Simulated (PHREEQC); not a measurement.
# Silver or lead bath: speciation

A solution holds 0.00011 mol/kgw Ag2SO4, 0.00035 mol/kgw NaNO3 and 0.12 mol/kgw Zn(NO3)2, at 25 °C. Closed to the air; pH follows from the charge balance.

The numbers come from PHREEQC with the ion-association model, wateq4f.dat.

Give the saturation index SI = log(IAP/K) of Zincite(c) (ZnO), Zn(OH)2-a (Zn(OH)2), Zn(OH)2-e (Zn(OH)2), Goslarite (ZnSO4:7H2O), before anything precipitates. Which could form?

Zincite(c) -2.21; Zn(OH)2-a -3.52; Zn(OH)2-e -2.57; Goslarite -4.56. All of them are undersaturated. (pH 5.21.)
